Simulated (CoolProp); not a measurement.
A simple Rankine cycle with acetone: condensing at 294.15 K, boiler at 1.59 MPa, turbine inlet 442.7 K, turbine efficiency 0.9, pump efficiency 0.6, no recuperator. Each further row changes one setting.

The numbers come from the reference Helmholtz-energy equation of state, Lemmon 2006 in CoolProp. It is a short technical equation, of lower accuracy than the large ones.

```csv
case,thermal efficiency (%),net work (kJ/kg),heat in (kJ/kg),turbine exit temperature (K),volume ratio over the turbine
as stated,___,163,692,294.1,54.4
turbine inlet 462.7 K,24.1,178,741,311.7,52.3
condensing temperature 286.15 K,24.8,176,709,286.2,___
boiler pressure 1.11 MPa,22.4,___,719,308.5,___
turbine efficiency 0.8,___,___,692,300.9,___
```

**Question.** Some entries are withheld; supply them.

**Answer.** 
- as stated, thermal efficiency (%): 23.6
- condensing temperature 286.15 K, volume ratio over the turbine: 76.3
- boiler pressure 1.11 MPa, net work (kJ/kg): 161
- boiler pressure 1.11 MPa, volume ratio over the turbine: 35.8
- turbine efficiency 0.8, thermal efficiency (%): 20.9
- turbine efficiency 0.8, net work (kJ/kg): 145
- turbine efficiency 0.8, volume ratio over the turbine: 56.8

The expansion ends wet for: as stated; condensing temperature 286.15 K.
